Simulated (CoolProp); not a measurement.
Vapour pressure (MPa) of CF3OCH3 (HFE-143m): the reference equation beside estimates from Tc = 104.8 °C, pc = 3.645 MPa, ω = 0.289.

Model: reference Helmholtz-energy equation of state, Akasaka 2012, in CoolProp.

| T (°C) | reference | Redlich-Kwong | Soave-Redlich-Kwong | Peng-Robinson |
|---|---|---|---|---|
| 8.75 | 0.3464 | 0.5330 | 0.3491 | 0.3459 |
| 14.25 | 0.4140 | 0.6181 | 0.4179 | ? |
| 19.85 | 0.4926 | ? | 0.4979 | 0.4922 |
| 25.35 | 0.5802 | 0.8181 | 0.5873 | 0.5801 |
| 30.85 | 0.6791 | 0.9320 | 0.6883 | 0.6794 |
| 36.35 | 0.7900 | 1.056 | 0.8017 | 0.7910 |
| 41.95 | ? | 1.194 | 0.9310 | 0.9184 |
| 47.45 | 1.055 | 1.341 | 1.072 | 1.058 |
| 52.95 | 1.208 | 1.500 | 1.229 | 1.213 |
| 58.45 | 1.377 | ? | 1.402 | 1.384 |
| 64.05 | 1.567 | 1.858 | 1.596 | 1.577 |
| 69.55 | 1.772 | 2.054 | 1.805 | 1.785 |
| 75.05 | 1.997 | ? | ? | 2.013 |
| 80.55 | 2.243 | 2.488 | 2.281 | 2.262 |
| 86.15 | 2.517 | ? | 2.556 | 2.539 |

**Question.** Some entries are withheld; supply them.

**Answer.** 
- 14.25, Peng-Robinson: 0.4135
- 19.85, Redlich-Kwong: 0.7141
- 41.95, reference: 0.9164
- 58.45, Redlich-Kwong: 1.671
- 75.05, Redlich-Kwong: 2.264
- 75.05, Soave-Redlich-Kwong: 2.033
- 86.15, Redlich-Kwong: 2.730

Absolute difference from the reference over all 15 rows, mean and median: Redlich-Kwong 28.7 and 27.1 %, Soave-Redlich-Kwong 1.5 and 1.6 %, Peng-Robinson 0.4 and 0.3 %.
